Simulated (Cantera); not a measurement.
Input (Python, Cantera) and output of one run.

```python
import numpy as np
import cantera as ct

gas_names = """
    O2 Br2
""".split()
cond_names = """
    Mg(cr) MgBr2(s) MgO(s)
""".split()


# ... load() reads the species with a 1 bar reference pressure and builds the phases ...
species = {s.name: s for s in load("nasa_gas.yaml", gas_names) + load("nasa_condensed.yaml", cond_names)}
T = 800
g = {n: (s.thermo.h(T) - T * s.thermo.s(T)) / (ct.gas_constant * T * np.log(10)) for n, s in species.items()}
valid = cond_names  # the entries whose range holds T


def stable(la, lb):
    # potentials (over RT ln 10) of the two non-metals from log10 p(O2) and log10 p(Br2) in bar
    mu = {}
    mu["O"] = (g["O2"] + la) / 2
    mu["Br"] = (g["Br2"] + lb) / 2
    cost = {}
    for n in valid:
        c = species[n].composition
        cost[n] = (g[n] - sum(c.get(e, 0) * m for e, m in mu.items())) / c["Mg"]
    return min(cost, key=cost.get)


results = []
for lb in [0, -3.5, -7, -10.5, -14, -17.5, -21, -24.5, -28]:
    row = [stable(la, lb) for la in [-42, -39.8, -37.6, -35.4, -33.2, -30.9, -28.7, -26.5, -24.3, -22.1, -19.9, -17.7, -15.5, -13.3, -11.1, -8.8, -6.6, -4.4, -2.2, 0]]
    results.append(row)
    print(f"{lb:6.1f}  " + " ".join(f"{valid.index(n):x}" for n in row))
print("key: " + ", ".join(f"{i:x} {n}" for i, n in enumerate(valid)))
```

It prints:

```
   0.0  1 1 1 1 1 1 1 1 1 1 1 1 1 1 1 2 2 2 2 2
  -3.5  1 1 1 1 1 1 1 1 1 1 1 2 2 2 2 2 2 2 2 2
  -7.0  1 1 1 1 1 1 1 1 2 2 2 2 2 2 2 2 2 2 2 2
 -10.5  1 1 1 1 1 2 2 2 2 2 2 2 2 2 2 2 2 2 2 2
 -14.0  1 1 2 2 2 2 2 2 2 2 2 2 2 2 2 2 2 2 2 2
 -17.5  2 2 2 2 2 2 2 2 2 2 2 2 2 2 2 2 2 2 2 2
 -21.0  2 2 2 2 2 2 2 2 2 2 2 2 2 2 2 2 2 2 2 2
 -24.5  2 2 2 2 2 2 2 2 2 2 2 2 2 2 2 2 2 2 2 2
 -28.0  2 2 2 2 2 2 2 2 2 2 2 2 2 2 2 2 2 2 2 2
key: 0 Mg(cr), 1 MgBr2(s), 2 MgO(s)
```

Cantera with NASA thermochemical tables; ideal gases at 1 bar, condensed phases pure. Not in the tables: oxide halides.
